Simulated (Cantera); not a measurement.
Input (Python, Cantera) and output of one run.

```python
import numpy as np
import cantera as ct

gas_names = [...]  # 109 gases of nasa_gas.yaml made of C, Cl, H, Si
cond_names = """
    C(gr) C6H6(L) C7H8(L) C8H18(L),n-octa Si(cr) Si(L) SiC(b)
""".split()


# ... load() reads the species with a 1 bar reference pressure and builds the phases ...
atoms = {
    '(CH3)2SiCl2': {'C': 2, 'H': 6, 'Si': 1, 'CL': 2},
    'CH4': {'C': 1, 'H': 4},
    'H2': {'H': 2},
}
top_T = {'C(gr)': 4500, 'SiC(b)': 3050}  # K; cautious upper limits of use, not melting points


# ... equilibrate(T, P, feed) seeds the gas with the atoms and calls Mixture.equilibrate('TP', solver="vcs", rtol=1e-11, max_steps=5000) ...
results = []
feed = {'(CH3)2SiCl2': 1, 'CH4': 0.012, 'H2': 400}  # mol
for P in [100, 320, 1000, 3200, 10000, 32000, 100000]:
    for T in [1073, 1098, 1123, 1148, 1173, 1198, 1223, 1248, 1273, 1298, 1323]:
        mix = equilibrate(T, P, feed)
        results.append((T, P, feed, dict(zip(mix.species_names, mix.species_moles))))

for T, P, feed, n in results:
    print(f"{T:7g} {P:10.4g}  " + (" + ".join(c for c in cond_names if n.get(c, 0) > 1e-12) or "gas only"))
```

Result:

```
   1073        100  C(gr) + SiC(b)
   1098        100  C(gr) + SiC(b)
   1123        100  C(gr) + SiC(b)
   1148        100  C(gr) + SiC(b)
   1173        100  C(gr) + SiC(b)
   1198        100  C(gr) + SiC(b)
   1223        100  C(gr) + SiC(b)
   1248        100  C(gr) + SiC(b)
   1273        100  C(gr) + SiC(b)
   1298        100  C(gr) + SiC(b)
   1323        100  C(gr) + SiC(b)
   1073        320  C(gr) + SiC(b)
   1098        320  C(gr) + SiC(b)
   1123        320  C(gr) + SiC(b)
   1148        320  C(gr) + SiC(b)
   1173        320  C(gr) + SiC(b)
   1198        320  C(gr) + SiC(b)
   1223        320  C(gr) + SiC(b)
   1248        320  C(gr) + SiC(b)
   1273        320  C(gr) + SiC(b)
   1298        320  C(gr) + SiC(b)
   1323        320  C(gr) + SiC(b)
   1073       1000  C(gr) + SiC(b)
   1098       1000  C(gr) + SiC(b)
   1123       1000  C(gr) + SiC(b)
   1148       1000  C(gr) + SiC(b)
   1173       1000  C(gr) + SiC(b)
   1198       1000  C(gr) + SiC(b)
   1223       1000  C(gr) + SiC(b)
   1248       1000  C(gr) + SiC(b)
   1273       1000  C(gr) + SiC(b)
   1298       1000  C(gr) + SiC(b)
   1323       1000  C(gr) + SiC(b)
   1073       3200  C(gr) + SiC(b)
   1098       3200  C(gr) + SiC(b)
   1123       3200  C(gr) + SiC(b)
   1148       3200  C(gr) + SiC(b)
   1173       3200  C(gr) + SiC(b)
   1198       3200  C(gr) + SiC(b)
   1223       3200  C(gr) + SiC(b)
   1248       3200  C(gr) + SiC(b)
   1273       3200  C(gr) + SiC(b)
   1298       3200  C(gr) + SiC(b)
   1323       3200  C(gr) + SiC(b)
   1073      1e+04  SiC(b)
   1098      1e+04  SiC(b)
   1123      1e+04  SiC(b)
   1148      1e+04  C(gr) + SiC(b)
   1173      1e+04  C(gr) + SiC(b)
   1198      1e+04  C(gr) + SiC(b)
   1223      1e+04  C(gr) + SiC(b)
   1248      1e+04  C(gr) + SiC(b)
   1273      1e+04  C(gr) + SiC(b)
   1298      1e+04  C(gr) + SiC(b)
   1323      1e+04  C(gr) + SiC(b)
   1073    3.2e+04  SiC(b)
   1098    3.2e+04  SiC(b)
   1123    3.2e+04  SiC(b)
   1148    3.2e+04  SiC(b)
   1173    3.2e+04  SiC(b)
   1198    3.2e+04  SiC(b)
   1223    3.2e+04  SiC(b)
   1248    3.2e+04  SiC(b)
   1273    3.2e+04  SiC(b)
   1298    3.2e+04  SiC(b)
   1323    3.2e+04  C(gr) + SiC(b)
   1073      1e+05  SiC(b)
   1098      1e+05  SiC(b)
   1123      1e+05  SiC(b)
   1148      1e+05  SiC(b)
   1173      1e+05  SiC(b)
   1198      1e+05  SiC(b)
   1223      1e+05  SiC(b)
   1248      1e+05  SiC(b)
   1273      1e+05  SiC(b)
   1298      1e+05  SiC(b)
   1323      1e+05  SiC(b)
```

Equilibrium computed with Cantera from the NASA thermochemical tables; the gas is ideal and each condensed phase is pure. The feed counts by its element totals alone. The tables' values for SiCl3 are old estimates.
